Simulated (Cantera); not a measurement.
Feed: 1 mol Ti, 0.16 mol C3H8, 75 mol N2, held at 25.0 Pa.

Cantera equilibrium calculation (NASA polynomials, part measured and part estimated; ideal gas, pure solids and liquids). Candidate condensed phases: C, C6H6, C7H8, C8H18, Ti, TiC, TiN; 93 gas species. Mutual solubility and eutectic melting of coexisting phases are not modelled. TiN, TiC: taken at fixed stoichiometry. Condensed phases not in the tables: solid solutions among these carbides, nitrides and lower oxides. Rates play no part. All values below are at 1750 K.

Base state: N2 0.991, H2 0.00783, H 0.00130, HCN 1.37e-5 (mole fractions); condensed: TiC(s) + TiN(s).

Question: What changes in the equilibrium state with this change: pressure from 25.0 Pa to 0.520 bar?

Answer: 
```
species            before     after
----------------  -------  --------
N2                  0.991     0.991
H2                0.00783   0.00828
HCN               1.37e-5  0.000433
H                 0.00130   2.93e-5
HNC               4.65e-7   1.46e-5
TiC(s), mol         0.479         0
TiN(s), mol         0.521      1.00
C(graphite), mol        0     0.446
```
TiN: taken at fixed stoichiometry.

Question: What changes in the equilibrium state with this change: pressure from 25.0 Pa to 0.170 bar?

Answer: 
```json
[
 {"species": "N2", "before": "0.991", "after": "0.991"},
 {"species": "H2", "before": "0.00783", "after": "0.00827"},
 {"species": "HCN", "before": "1.37e-5", "after": "0.000369"},
 {"species": "H", "before": "0.00130", "after": "5.13e-5"},
 {"species": "HNC", "before": "4.65e-7", "after": "1.25e-5"},
 {"species": "TiC(s), mol", "before": "0.479", "after": "0.451"},
 {"species": "TiN(s), mol", "before": "0.521", "after": "0.549"}
]
```
